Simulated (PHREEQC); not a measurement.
PHREEQC input (ion-association model, wateq4f.dat):

```
SOLUTION_SPECIES
  PO4-3 + 3H+ = H3PO4  # constants of phreeqc.dat
    -log_k 21.721
    -delta_h -10.1 kJ
SOLUTION 1
  temp 85
  units mol/kgw
  pH 7 charge
  S(6) 0.002
  Na 0.292
  P 0.096
END
```

Output (species under 1e-10 mol/kgw left out):

```
Initial solution 1.

-----------------------------Solution composition------------------------------

	Elements           Molality       Moles

	Na                2.920e-01   2.920e-01
	P                 9.600e-02   9.600e-02
	S(6)              2.000e-03   2.000e-03

----------------------------Description of solution----------------------------

                                       pH  =  11.003      Charge balance
                                       pe  =   4.000
                        Activity of water  =   0.993
                 Ionic strength (mol/kgw)  =   4.715e-01
                       Mass of water (kg)  =   1.000e+00
                 Total alkalinity (eq/kg)  =   1.920e-01
                       Temperature (°C)  =  85.00
                  Electrical balance (eq)  =  -5.045e-13
 Percent error, 100*(Cat-|An|)/(Cat+|An|)  =  -0.00
                               Iterations  =  10
                                  Total H  = 1.111124e+02
                                  Total O  = 5.594822e+01

----------------------------Distribution of species----------------------------

                                               Log       Log       Log    mole V
   Species          Molality    Activity  Molality  Activity     Gamma  cm³/mol

   OH-             5.001e-02   3.023e-02    -1.301    -1.520    -0.219     (0)
   H2O             5.551e+01   9.926e-01     1.744    -0.003     0.000     18.60
Na            2.920e-01
   Na+             2.867e-01   1.938e-01    -0.543    -0.713    -0.170     (0)
   NaHPO4-         4.737e-03   3.160e-03    -2.325    -2.500    -0.176     (0)
   NaSO4-          5.223e-04   3.485e-04    -3.282    -3.458    -0.176     (0)
O(0)          5.364e-10
   O2              2.682e-10   2.989e-10    -9.572    -9.524     0.047     (0)
P             9.600e-02
   PO4-3           4.599e-02   1.029e-03    -1.337    -2.988    -1.650     (0)
   HPO4-2          4.527e-02   8.362e-03    -1.344    -2.078    -0.733     (0)
   NaHPO4-         4.737e-03   3.160e-03    -2.325    -2.500    -0.176     (0)
   H2PO4-          1.517e-06   1.012e-06    -5.819    -5.995    -0.176     (0)
S(6)          2.000e-03
   SO4-2           1.478e-03   2.614e-04    -2.830    -3.583    -0.752     (0)
   NaSO4-          5.223e-04   3.485e-04    -3.282    -3.458    -0.176     (0)

------------------------------Saturation indices-------------------------------

  Phase               SI** log IAP   log K(358 K,   1 atm)

  H2(g)           -30.01    -33.37   -3.37  H2
  H2O(g)           -0.22     -0.00    0.22  H2O
  Mirabilite       -6.26     -5.04    1.22  Na2SO4:10H2O
  O2(g)            -6.41     -9.52   -3.11  O2
  Thenardite       -4.76     -5.01   -0.25  Na2SO4

**For a gas, SI = log10(fugacity). Fugacity = pressure * phi / 1 atm.
  For ideal gases, phi = 1.
```

No solid was allowed to form. Species that the database lacks are ignored. H3PO4, which wateq4f.dat lacks, is added to it with the constant of phreeqc.dat. At this temperature some constants are extrapolated from 25 °C, and those without enthalpy data are left unchanged. Rows of some solids may be left out of the saturation table. The pe isn't typed and stays at its default of 4, so the indices of metals, sulfur and redox gases mean little. Solids whose constants lack an enthalpy keep their 25 °C log K in the table.
